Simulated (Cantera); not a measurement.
## Adiabatic ignition

An adiabatic, constant-volume homogeneous reactor starts with C₂H₄ : O₂ : N₂ = 0.42 : 1.36 : 5.13 (molar parts), at 1650 K and 3750 Torr.

Model: GRI-Mech 3.0 (53 species, 325 reactions), integrated in Cantera. GRI-Mech 3.0 was tuned for natural gas; its chemistry of ethylene as a main component is partial and can be far from experiment. Above 3000 K some thermodynamic fits are extrapolated.

```tsv
t (s)	T (K)	P (bar)	x C₂H₄	x O₂	x HCO	x NO	x CH₂CO
1.00e-6	1650	5.00	0.0608	0.197	4.41e-8	<1e-12	1.21e-6
5.24e-6	2861	9.36	<1e-12	0.0447	6.14e-7	0.000208	1.57e-12
2.75e-5	3173	10.2	<1e-12	0.0340	3.40e-7	0.00979	<1e-12
0.000144	3158	10.1	<1e-12	0.0300	3.35e-7	0.0201	<1e-12
0.000756	3157	10.1	<1e-12	0.0299	3.35e-7	0.0203	<1e-12
0.00397	3157	10.1	<1e-12	0.0299	3.35e-7	0.0203	<1e-12
0.0208	3157	10.1	<1e-12	0.0299	3.35e-7	0.0203	<1e-12
0.109	3157	10.1	<1e-12	0.0299	3.35e-7	0.0203	<1e-12
0.572	3157	10.1	<1e-12	0.0299	3.35e-7	0.0203	<1e-12
3.00	3157	10.1	<1e-12	0.0299	3.35e-7	0.0203	<1e-12
```
x: mole fraction; the columns are a selection and need not sum to one.

The time of steepest temperature rise is 4.42 µs and the temperature at 3.00 s is 3157 K. The equilibrium temperature comes out as 3157 K. The x(C₂H₄) at 3.00 s is <1e-12 (gas-phase equilibrium <1e-12). The x(O₂) at 3.00 s comes out as 0.0299 (gas-phase equilibrium 0.0299) and the x(HCO) at 3.00 s is 3.35e-7 (gas-phase equilibrium 3.35e-7).
